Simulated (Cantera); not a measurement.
An isothermal, constant-pressure homogeneous reactor starts with C₂H₄ : O₂ : N₂ = 0.015 : 0.007 : 1 (molar parts), equivalence ratio 6.4, at 1475 K and 825 Torr. Integrator tolerance rtol = 1e-08.

Computed with Cantera and GRI-Mech 3.0 (53 species, 325 reactions). GRI-Mech 3.0 was tuned for natural gas; its chemistry of ethylene as a main component is partial and can be far from experiment. GRI-Mech 3.0 stops at C3 and has no aromatics, soot or wall deposition, so with more carbon than oxygen in the feed, carbon stays in small species such as C2H2 where larger ones or solid carbon would form.

**Question.** What does this change do: N2 1 to 5.5 parts?

**Answer.** 
| quantity | before | after |
|---|---|---|
| x(C₂H₄) at 1.00 s | 5.14e-5 (gas-phase equilibrium 6.90e-6) | 2.01e-6 (gas-phase equilibrium 5.42e-8) |
| x(O₂) at 1.00 s | 2.94e-9 (gas-phase equilibrium <1e-12) | 1.99e-7 (gas-phase equilibrium <1e-12) |
| x(HCN) at 1.00 s | 3.83e-6 (gas-phase equilibrium 0.0136) | 1.08e-5 (gas-phase equilibrium 0.00282) |
| x(CO) at 1.00 s | 0.00853 (gas-phase equilibrium 0.0134) | 0.00145 (gas-phase equilibrium 0.00253) |
| x(N₂O) at 1.00 s | <1e-12 (gas-phase equilibrium <1e-12) | 4.72e-11 (gas-phase equilibrium <1e-12) |
| x(CH₄) at 1.00 s | 0.00117 (gas-phase equilibrium 0.000106) | 0.000156 (gas-phase equilibrium 1.79e-6) |
| x(H) at 1.00 s | 1.48e-6 (gas-phase equilibrium 1.80e-6) | 6.68e-7 (gas-phase equilibrium 7.84e-7) |

**Question.** What does this change do: temperature 1475 to 1348 K?

**Answer.** 
| quantity | before | after |
|---|---|---|
| x(C₂H₄) at 1.00 s | 5.14e-5 (gas-phase equilibrium 6.90e-6) | 0.000196 (gas-phase equilibrium 3.26e-5) |
| x(O₂) at 1.00 s | 2.94e-9 (gas-phase equilibrium <1e-12) | 4.48e-6 (gas-phase equilibrium <1e-12) |
| x(HCN) at 1.00 s | 3.83e-6 (gas-phase equilibrium 0.0136) | 6.52e-7 (gas-phase equilibrium 0.0128) |
| x(CO) at 1.00 s | 0.00853 (gas-phase equilibrium 0.0134) | 0.00927 (gas-phase equilibrium 0.0134) |
| x(N₂O) at 1.00 s | <1e-12 (gas-phase equilibrium <1e-12) | 1.37e-11 (gas-phase equilibrium <1e-12) |
| x(CH₄) at 1.00 s | 0.00117 (gas-phase equilibrium 0.000106) | 0.00163 (gas-phase equilibrium 0.000516) |
| x(H) at 1.00 s | 1.48e-6 (gas-phase equilibrium 1.80e-6) | 3.13e-7 (gas-phase equilibrium 3.16e-7) |
